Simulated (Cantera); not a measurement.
A perfectly stirred reactor is fed with C2H6 : O2 : N2 = 1 : 2.33 : 8.77 (molar parts), at 13.0 bar; it is adiabatic with a 823 K inlet, and is followed from long to short residence time, starting on the burning branch (τ in s: 0.15, 0.059, 0.023, 0.0087, 0.0034, 0.0013, 0.0005, 0.00019, 7.5e-05, 2.9e-05).

Computed with Cantera and GRI-Mech 3.0 (53 species, 325 reactions). The pressure lies above the range GRI-Mech 3.0 was tuned for (to about 10 atm).

Problem. Predict: blow-out, bracketed by the residence times tried; x(C2H6) at τ = 0.150 s; x(O2) at τ = 0.150 s; x(H2) at τ = 0.150 s; x(CO) at τ = 0.150 s; x(O) at τ = 0.150 s; x(C2H6) at τ = 1.30 ms; x(O2) at τ = 1.30 ms; x(H2) at τ = 1.30 ms; x(CO) at τ = 1.30 ms; x(O) at τ = 1.30 ms.

Solution. 
```
Quantity                                                                          Result
------------------------------------------------  --------------------------------------
blow-out, bracketed by the residence times tried  burning at 29.0 µs, the shortest tried
x(C2H6) at τ = 0.150 s                                                           3.10e-8
x(O2) at τ = 0.150 s                                                             7.70e-6
x(H2) at τ = 0.150 s                                                              0.0658
x(CO) at τ = 0.150 s                                                               0.104
x(O) at τ = 0.150 s                                                              3.62e-6
x(C2H6) at τ = 1.30 ms                                                           3.38e-6
x(O2) at τ = 1.30 ms                                                            0.000352
x(H2) at τ = 1.30 ms                                                              0.0638
x(CO) at τ = 1.30 ms                                                               0.102
x(O) at τ = 1.30 ms                                                              9.03e-6
```
